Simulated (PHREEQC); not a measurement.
PHREEQC input (ion-association model, phreeqc.dat):

```
SOLUTION 1
  temp 20
  units mol/kgw
  pH 7 charge
  N(-3) 0.0048
  Si 7.4e-05
  K 0.000148
  C(4) 0.034
  Na 0.068
END
```

Output (species under 1e-10 mol/kgw left out):

```
Initial solution 1.

-----------------------------Solution composition------------------------------

	Elements           Molality       Moles

	C(4)              3.400e-02   3.400e-02
	K                 1.480e-04   1.480e-04
	N(-3)             4.800e-03   4.800e-03
	Na                6.800e-02   6.800e-02
	Si                7.400e-05   7.400e-05

----------------------------Description of solution----------------------------

                                       pH  =  11.286      Charge balance
                                       pe  =   4.000
    Specific Conductance (µS/cm,  20°C)  = 4868
                        Density (g/cm³)  =   1.00198
                               Volume (L)  =   1.00174
                        Activity of water  =   0.998
                 Ionic strength (mol/kgw)  =   8.371e-02
                       Mass of water (kg)  =   1.000e+00
                 Total alkalinity (eq/kg)  =   7.295e-02
                       Total CO2 (mol/kg)  =   3.400e-02
                       Temperature (°C)  =  20.00
                  Electrical balance (eq)  =  -1.554e-10
 Percent error, 100*(Cat-|An|)/(Cat+|An|)  =  -0.00
                               Iterations  =   8
                                  Total H  = 1.110304e+02
                                  Total O  = 5.561021e+01

----------------------------Distribution of species----------------------------

                                               Log       Log       Log    mole V
   Species          Molality    Activity  Molality  Activity     Gamma  cm³/mol

   OH-             1.700e-03   1.320e-03    -2.769    -2.879    -0.110     -4.01
   H2O             5.551e+01   9.983e-01     1.744    -0.001     0.000     18.05
C(4)          3.400e-02
   CO3-2           2.398e-02   9.836e-03    -1.620    -2.007    -0.387     -4.75
   NaCO3-          8.473e-03   6.718e-03    -2.072    -2.173    -0.101     -0.93
   HCO3-           1.511e-03   1.209e-03    -2.821    -2.918    -0.097     24.71
   NaHCO3          3.253e-05   3.317e-05    -4.488    -4.479     0.008      1.80
   CO2             1.481e-08   1.510e-08    -7.829    -7.821     0.008     34.19
K             1.480e-04
   K+              1.480e-04   1.153e-04    -3.830    -3.938    -0.109      9.04
N(-3)         4.800e-03
   NH3             4.718e-03   4.810e-03    -2.326    -2.318     0.008     24.19
   NH4+            8.217e-05   6.258e-05    -4.085    -4.204    -0.118     17.98
Na            6.800e-02
   Na+             5.949e-02   4.741e-02    -1.226    -1.324    -0.099     -1.40
   NaCO3-          8.473e-03   6.718e-03    -2.072    -2.173    -0.101     -0.93
   NaHCO3          3.253e-05   3.317e-05    -4.488    -4.479     0.008      1.80
Si            7.400e-05
   H3SiO4-         7.046e-05   5.519e-05    -4.152    -4.258    -0.106     28.07
   H4SiO4          2.274e-06   2.319e-06    -5.643    -5.635     0.008     52.53
   H2SiO4-2        1.265e-06   5.186e-07    -5.898    -6.285    -0.387     (0)

------------------------------Saturation indices-------------------------------

  Phase               SI** log IAP   log K(293 K,   1 atm)

  Chalcedony       -2.02     -5.63   -3.61  SiO2
  CO2(g)           -6.41     -7.82   -1.41  CO2
  H2(g)           -30.61    -33.70   -3.09  H2
  H2O(g)           -1.63     -0.00    1.63  H2O
  NH3(g)           -4.22     -2.32    1.90  NH3
  O2(g)           -23.77    -26.62   -2.85  O2
  Quartz           -1.58     -5.63   -4.06  SiO2
  SiO2(a)          -2.88     -5.63   -2.75  SiO2

**For a gas, SI = log10(fugacity). Fugacity = pressure * phi / 1 atm.
  For ideal gases, phi = 1.
```

No solid was allowed to form. Rows of some solids may be left out of the saturation table. The pe isn't typed and stays at its default of 4, so the indices of metals, sulfur and redox gases mean little.
